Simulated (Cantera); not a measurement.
A freely propagating, adiabatic, planar premixed flame of CH₄ : H₂ : O₂ : N₂ = 1 : 0.25 : 1.52 : 5.71 (molar parts), unburnt at 625 K and 0.780 bar; mixture-averaged transport, grid criteria slope 0.08 and curve 0.16, no radiation.

Cantera simulation using GRI-Mech 3.0 (53 species, 325 reactions); the numbers are that mechanism's predictions, not measurements. Burning velocities carry a grid error of a few per cent, more on coarse grids.

| quantity | before | after |
|---|---|---|
| laminar burning velocity | 112 cm/s | 34.2 cm/s |
| thermal thickness | 0.485 mm | 0.763 mm |
| peak x(CH₂O) | 0.00112 | 0.000929 |
| peak x(H₂O₂) | 8.78e-6 | 1.54e-5 |

Task: Name the change that produced these shifts.
A. inlet temperature 625 to 373 K
B. inlet temperature 625 to 575 K
C. N2 5.71 to 7.4 parts
D. inlet temperature 625 to 425 K

Result: A, inlet temperature 625 to 373 K
